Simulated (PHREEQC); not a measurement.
A made-up water analysis in mg/L, 25 °C, pH 6.04, pe 9.4:

| constituent | mg/L |
|---|---|
| Na | 4.44 |
| K | 1.28 |
| Ca | 3.43 |
| Mg | 4.25 |
| Cl | 11 |
| S(6) as SO4 | 12.5 |
| Alkalinity as HCO3 | 12.1 |
| Cu(2) | 0.0735 |
| Ba | 0.0123 |
| Br | 1.2 |
| Pb | 0.103 |

Valence states are taken as typed.

The numbers come from PHREEQC with the ion-association model, wateq4f.dat.

| quantity | before | after |
|---|---|---|
| MgSO4 (mol/kgw) | 3.70e-6 | 1.26e-5 |
| CaSO4 (mol/kgw) | 1.55e-6 | 5.28e-6 |
| Cu+2 (mol/kgw) | 9.78e-7 | 1.77e-6 |
| SI of Barite (BaSO4) | -1.13 | -0.61 |
| SI of Cerrusite (PbCO3) | -1.38 | -0.90 |

Task: What was changed between the two runs?
(A) Ba from 0.0123 to 0.0369 mg/L
(B) all concentrations times 2 at the same typed pH
(C) pH from 6.04 to 5.74 at the same alkalinity

Result: B, all concentrations times 2 at the same typed pH

No solid was allowed to form.
